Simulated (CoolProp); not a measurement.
500 sccm (0 °C, 1 atm) of nitrogen bubbles through liquid acetone at 286.3 K and leaves saturated at a total pressure of 0.15 MPa (ideal gas phase). Each further row changes one setting.

Values from CoolProp's reference Helmholtz-energy equation of state, Lemmon 2006. It is a short technical equation, of lower accuracy than the large ones.

```
case                      vapour pressure (kPa)  mole fraction of vapour  delivery (mg/min)  delivery (sccm)  change of delivery for a bath 1 K warmer (%)
------------------------  ---------------------  -----------------------  -----------------  ---------------  --------------------------------------------
as stated                                  18.0                    0.120                176             68.1                                           5.5
bath temperature 291.3 K                   22.7                    0.151                231             89.1                                           5.5
total pressure 0.3 MPa                     18.0                   0.0599               82.6             31.9                                           5.2
```
